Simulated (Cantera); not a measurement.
What does this Cantera script print?

```python
import numpy as np
import cantera as ct

gas = ct.Solution("gri30.yaml")
gas.TPX = 425, 1000000, {'C2H4': 1, 'O2': 6.25, 'N2': 23.5}
inlet = ct.Reservoir(gas, clone=True)
gas.equilibrate("HP")  # start burning
reactor = ct.IdealGasConstPressureReactor(gas, energy="on", clone=False)
exhaust = ct.Reservoir(gas, clone=True)
tau = [0.073, 0.031, 0.014, 0.0059, 0.0025, 0.0011, 0.00047, 0.0002, 8.8e-05][0]
for a, b in ((inlet, reactor), (reactor, exhaust)):
    ct.MassFlowController(a, b, mdot=lambda t: reactor.mass / tau)
net = ct.ReactorNet([reactor])
show = ['C2H4', 'O2', 'OH', 'C2H6', 'C2H']

rows = []
print(f"{'tau/s':>10s}{'T/K':>9s}" + "".join(f"{s:>11s}" for s in show))
for tau in [0.073, 0.031, 0.014, 0.0059, 0.0025, 0.0011, 0.00047, 0.0002, 8.8e-05]:
    net.initial_time = 0.0
    net.advance(30 * tau)
    before = gas.X
    net.advance(40 * tau)
    drift = np.max(np.abs(gas.X - before) / (gas.X + 1e-9))
    rows.append([gas.T, *gas[show].X, drift])
    print(f"{tau:10.3e}{gas.T:9.1f}" + "".join(f"{x:11.3e}" for x in gas[show].X))
```

Output:

```
     tau/s      T/K       C2H4         O2         OH       C2H6        C2H
 7.300e-02   1658.0  5.706e-06  1.057e-01  1.973e-04  8.306e-12  2.453e-10
 3.100e-02   1656.4  1.033e-05  1.058e-01  2.460e-04  3.385e-11  4.572e-10
 1.400e-02   1653.9  1.763e-05  1.059e-01  3.031e-04  1.200e-10  7.813e-10
 5.900e-03   1649.2  3.121e-05  1.062e-01  3.780e-04  4.586e-10  1.328e-09
 2.500e-03   1640.7  5.508e-05  1.066e-01  4.611e-04  1.714e-09  2.107e-09
 1.100e-03   1625.4  9.719e-05  1.075e-01  5.329e-04  6.355e-09  2.998e-09
 4.700e-04   1591.0  1.958e-04  1.096e-01  5.418e-04  3.315e-08  3.603e-09
 2.000e-04    425.0  3.252e-02  2.033e-01  7.468e-30  2.958e-19  2.786e-48
 8.800e-05    425.0  3.252e-02  2.033e-01 -5.662e-34 -4.328e-24 -3.351e-55
```

Detailed kinetics in Cantera: GRI-Mech 3.0 (53 species, 325 reactions). GRI-Mech 3.0 was tuned for natural gas; its chemistry of ethylene as a main component is partial and can be far from experiment.
